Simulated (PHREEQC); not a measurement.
A solution holds 0.032 mol/kgw BaCl2, 0.00026 mol/kgw Na2SO4 and 3e-05 mol/kgw KCl, at 35 °C. Closed to the air; pH follows from the charge balance.

All values are PHREEQC results (ion-association model, phreeqc.dat), not measurements.

```json
{
  "ionic_strength": "0.0961 mol/kgw",
  "specific_conductance": "8560 µS/cm",
  "density": "1.000 g/cm³"
}
```

| species | molality | activity | log γ |
|---|---|---|---|
| Cl- | 0.0640 | 0.0491 | -0.116 |
| Ba+2 | 0.0318 | 0.0115 | -0.442 |
| Na+ | 0.000520 | 0.000408 | -0.106 |
| BaSO4 | 0.000176 | 0.000180 | 0.010 |
| SO4-2 | 8.40e-5 | 3.12e-5 | -0.430 |
| K+ | 3.00e-5 | 2.29e-5 | -0.117 |
| H+ | 1.84e-7 | 1.51e-7 | -0.084 |
| OH- | 1.81e-7 | 1.38e-7 | -0.119 |
| NaSO4- | 8.61e-8 | 6.78e-8 | -0.104 |
| KSO4- | 7.55e-9 | 5.95e-9 | -0.104 |
| BaOH+ | 3.28e-9 | 2.57e-9 | -0.106 |

This is a speciation only: nothing precipitates in the calculation. Saturation is exceeded, for instance for Barite; the values hold only as long as no solid forms.
